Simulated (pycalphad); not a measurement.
An equivalent pycalphad script:

```python
from pycalphad import Database, equilibrium, calculate, variables as v
import numpy as np
db = Database('COST507.tdb')
comps = ['ZR', 'SI', 'VA']
phases = ['BCC_A2', 'DIAMOND_A4', 'HCP_A3', 'LIQUID', 'OMEGA', 'SI2ZR', 'SI2ZR3', 'SI3ZR5', 'SI4ZR5', 'SIZR', 'SIZR2', 'SIZR3']
eq = equilibrium(db, comps, phases, {v.X('SI'): 0.238, v.T: np.arange(2800, 499, -40), v.P: 101325, v.N: 1}, output=['HM', 'SM'])
```

CALPHAD calculation (pycalphad, COST 507 light-alloy database (1999)), 1 atm. The data set is of 1999 and partly superseded. Amounts are mole fractions of atoms. Kinetics are ignored, which matters at the lower temperatures.

Results at three of the temperatures:

```
T = 800.00 K, P = 101325 Pa, N = 1 mol of atoms
G = -87790 J/mol, H = -44365 J/mol, S = 54.28 J/(mol K)  (SER reference)
chemical potentials (J/mol): Zr -39276, Si -243117
phase             fraction      x(Zr)      x(Si)
SIZR3               0.9520     0.7500     0.2500
HCP_A3              0.0480     1.0000      1e-14
```

```
T = 680.00 K, P = 101325 Pa, N = 1 mol of atoms
G = -81555 J/mol, H = -47866 J/mol, S = 49.54 J/(mol K)  (SER reference)
chemical potentials (J/mol): Zr -31517, Si -241760
phase             fraction      x(Zr)      x(Si)
SIZR3               0.9520     0.7500     0.2500
HCP_A3              0.0480     1.0000      1e-14
```

```
T = 640.00 K, P = 101325 Pa, N = 1 mol of atoms
G = -79607 J/mol, H = -49002 J/mol, S = 47.82 J/(mol K)  (SER reference)
chemical potentials (J/mol): Zr -29068, Si -241419
phase             fraction      x(Zr)      x(Si)
SIZR3               0.9520     0.7500     0.2500
HCP_A3              0.0480     1.0000      1e-14
```

Changes of the phase set, refined by bisection:

```json
[
 {"T (K)": "2318.6", "phases above": "liquid", "phases below": "liquid + SI3ZR5"},
 {"T (K)": "2200.2", "phases above": "liquid + SI3ZR5", "phases below": "liquid + SIZR2"},
 {"T (K)": "1927.5", "phases above": "liquid + SIZR2", "phases below": "liquid + SIZR3"},
 {"T (K)": "1814.3", "phases above": "liquid + SIZR3", "phases below": "bcc + SIZR3"},
 {"T (K)": "1139.0", "phases above": "bcc + SIZR3", "phases below": "hcp + SIZR3"}
]
```

Database names, with the compositions (at.%) that they take in these runs: SI3ZR5: Zr 62 Si 38; SIZR2: Zr 67 Si 33; SIZR3: Zr 75 Si 25. HCP_A3 is hcp.
